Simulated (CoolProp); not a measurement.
Vapour-liquid equilibrium of R125 (1) + CF3OCH3 (HFE-143m) (2) at 913 kPa; x and y are mole fractions of (1).

The numbers come from the multi-fluid Helmholtz-energy mixture model, Lemmon 2005 and Akasaka 2012; pair parameters Bell 2016 in CoolProp.

Question: Give the bubble temperature and the first vapour's composition at x = 0.575, 0.65, 0.725. Is there an azeotrope?

Answer: x = 0.575: 294.6 K, y = 0.731; x = 0.65: 292.4 K, y = 0.790; x = 0.725: 290.2 K, y = 0.844. No azeotrope shows between x = 0.05 and 0.95.

The pair parameters rest on a limited set of measurements; away from them the model extrapolates.
